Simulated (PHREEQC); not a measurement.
Solution A (2.9 mmol/kgw TMAH, 20 mmol/kgw Na2SiO3 and 47 mmol/kgw K2CO3) is mixed with solution B (0.11 mol NaH2PO4, 0.00032 mol NH3 and 0.00059 mol KCl per kg of water) at 25 °C; shares are by mass of water, 1 kg in all. Oxygen alone is held at its pressure in air (log pO2 = -0.68). CO2 from the air is kept out. Only these solids could form: Chalcedony, Halite, Nahcolite, Natron.

The numbers come from PHREEQC with the ion-association model, wateq4f.dat.

Q: Predict pH at share of solution B = 0, 0.4, 0.9, 1.

A: 
```json
[
 {"share of solution B": "0", "pH": "12.15"},
 {"share of solution B": "0.4", "pH": "9.54"},
 {"share of solution B": "0.9", "pH": "5.98"},
 {"share of solution B": "1", "pH": "4.61"}
]
```

(CH3)4N+ isn't in the database: it is added as a free cation with an ion size of 4 Å. H3PO4, which wateq4f.dat lacks, is added to it with the constant of phreeqc.dat.
